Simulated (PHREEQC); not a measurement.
PHREEQC input (ion-association model, wateq4f.dat):

```
SOLUTION 1
  temp 50
  units mmol/kgw
  pH 7 charge
  S(-2) 1.9
  Na 6.447
  F 0.047
  Li 0.084
  I 2.6
END
```

Output (species under 1e-12 mol/kgw left out):

```
Initial solution 1.

-----------------------------Solution composition------------------------------

	Elements           Molality       Moles

	F                 4.700e-05   4.700e-05
	I                 2.600e-03   2.600e-03
	Li                8.400e-05   8.400e-05
	Na                6.447e-03   6.447e-03
	S(-2)             1.900e-03   1.900e-03

----------------------------Description of solution----------------------------

                                       pH  =  10.523      Charge balance
                                       pe  =   4.000
                        Activity of water  =   1.000
                 Ionic strength (mol/kgw)  =   6.578e-03
                       Mass of water (kg)  =   1.000e+00
                 Total alkalinity (eq/kg)  =   3.884e-03
                       Temperature (°C)  =  50.00
                  Electrical balance (eq)  =  -6.227e-12
 Percent error, 100*(Cat-|An|)/(Cat+|An|)  =  -0.00
                               Iterations  =   9
                                  Total H  = 1.110162e+02
                                  Total O  = 5.550815e+01

----------------------------Distribution of species----------------------------

                                               Log       Log       Log    mole V
   Species          Molality    Activity  Molality  Activity     Gamma  cm³/mol

   OH-             1.937e-03   1.768e-03    -2.713    -2.752    -0.040     (0)
   H+              3.252e-11   3.001e-11   -10.488   -10.523    -0.035      0.00
   H2O             5.551e+01   9.998e-01     1.744    -0.000     0.000     18.23
F             4.700e-05
   F-              4.686e-05   4.277e-05    -4.329    -4.369    -0.040     (0)
   NaF             1.449e-07   1.452e-07    -6.839    -6.838     0.001     (0)
   HF              3.080e-12   3.085e-12   -11.511   -11.511     0.001     (0)
I             2.600e-03
   I-              2.600e-03   2.376e-03    -2.585    -2.624    -0.039     (0)
Li            8.400e-05
   Li+             8.400e-05   7.708e-05    -4.076    -4.113    -0.037     (0)
Na            6.447e-03
   Na+             6.447e-03   5.898e-03    -2.191    -2.229    -0.039     (0)
   NaF             1.449e-07   1.452e-07    -6.839    -6.838     0.001     (0)
S(-2)         1.900e-03
   HS-             1.853e-03   1.691e-03    -2.732    -2.772    -0.040     (0)
   S-2             4.698e-05   3.305e-05    -4.328    -4.481    -0.153     (0)
   H2S             2.467e-07   2.471e-07    -6.608    -6.607     0.001     (0)

------------------------------Saturation indices-------------------------------

  Phase               SI** log IAP   log K(323 K,   1 atm)

  H2(g)           -29.05    -32.30   -3.25  H2
  H2O(g)           -0.91     -0.00    0.91  H2O
  H2S(g)           -5.35     -6.61   -1.26  H2S
  O2(g)           -17.32    -20.35   -3.03  O2
  Sulfur           18.10      3.52  -14.58  S

**For a gas, SI = log10(fugacity). Fugacity = pressure * phi / 1 atm.
  For ideal gases, phi = 1.
```

Precipitation was switched off in this run. Away from 25 °C the constants follow the database's enthalpies or fits; those with neither stay at their 25 °C values. The polysulfide entries of wateq4f.dat were taken out for this run. Rows of some solids may be left out of the saturation table. The pe isn't typed and stays at its default of 4, so the indices of metals, sulfur and redox gases mean little. Solids whose constants lack an enthalpy keep their 25 °C log K in the table.
